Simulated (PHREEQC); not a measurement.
A made-up water analysis in mg/L, 20 °C, pH 5.82, pe -1.5: Na 2.58; K 0.0246; Ca 0.676; Mg 2.54; Cl 6.56; S(6) as SO4 5.38; Alkalinity as HCO3 3.24; Sr 0.0652; Fe(2) 0.354; B 0.000982; Ba 1.4; Si as SiO2 0.167; Mn(2) 0.00754.

Valence states are taken as typed.

All values are PHREEQC results (ion-association model, wateq4f.dat), not measurements.

Precipitation was switched off in this run.

Question: Predict the charge-balance error.

Answer: charge-balance error 5.5 %.

Question: In which forms is C present?

Answer: CO2 78 %, HCO3- 22 % of the C.

Examples of supersaturated solids here: Barite. Others may be too.
